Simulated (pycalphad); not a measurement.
Computed with pycalphad from the COST 507 light-alloy database (1999), at 1 atm. The database dates from 1999; later assessments differ in places, in temperatures and in the compounds included. The system is extrapolated from its subsystems; higher-order compounds may be missing. Phase fractions are per mole of atoms.

Give the equilibrium state of Al-4.73Zr-10.73Si (at.%) at 1277 °C.


```
T = 1550.00 K, P = 101325 Pa, N = 1 mol of atoms
G = -95557 J/mol, H = 43575 J/mol, S = 89.76 J/(mol K)  (SER reference)
chemical potentials (J/mol): Al -88754, Zr -205999, Si -100473
phase             fraction      x(Al)      x(Zr)      x(Si)
LIQUID              0.9649     0.8762     0.0308     0.0930
SIZR                0.0351       none     0.5000     0.5000
```

Give the equilibrium state of Al-4.73Zr-10.73Si (at.%) at 527 °C.

fcc, fraction 0.854, with <0.01 Zr, 0.98 Si at.%; SI2ZR, fraction 0.142, with 33.3 Zr, 66.7 Si at.%; diamond (Si), fraction 0.004, with no Zr, >99.99 Si at.%.

Database names, with the compositions (at.%) that they take in these runs: SIZR: Zr 50 Si 50; SI2ZR: Si 67 Zr 33. An entry "none" or "no" means that the model of the phase leaves that element out.
